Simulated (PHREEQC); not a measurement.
0.087 g of hydrous ferric oxide (600 m²/g; 0.2 weak and 0.005 strong sites per Fe, Dzombak-Morel constants, diffuse double layer) in 1 kg of water with 0.05 mol/kgw of an inert sodium salt and 0.13 mmol/kgw NaAsO2, at 25 °C; the pH is set by adding NaOH or the inert anion's acid. The system is closed to oxygen. The system is closed to CO2. Precipitation was switched off in this run.

Base run: PHREEQC, ion-association model, wateq4f.dat. Each further column changes one thing. The table gives surface potential ψ (mV).

| pH | base | background salt from 0.05 to 0.005 mol/kgw | oxide from 0.087 to 0.43 g/kgw | 0.00015 mol/kgw NiCl2 added |
|---|---|---|---|---|
| 4 | 135 | 170 | 155 | 135 |
| 4.38 | 127 | 160 | 148 | 127 |
| 5.12 | 109 | 136 | 128 | 109 |
| 5.5 | 98 | 123 | 115 | 99 |
| 5.88 | 86 | 108 | 102 | 87 |
| 6.62 | 61 | 75 | 71 | 65 |
| 7 | 46 | 57 | 54 | 58 |
| 7.38 | 31 | 38 | 36 | 56 |
| 8.12 | 0 | -1 | -1 | 57 |
| 8.5 | -17 | -21 | -20 | 56 |
| 8.88 | -33 | -40 | -38 | 55 |
| 9.62 | -65 | -78 | -72 | 42 |
| 10 | -82 | -97 | -88 | 28 |

 In at least one series the solution becomes supersaturated in solids that the run did not let form, among them Ni(OH)2.
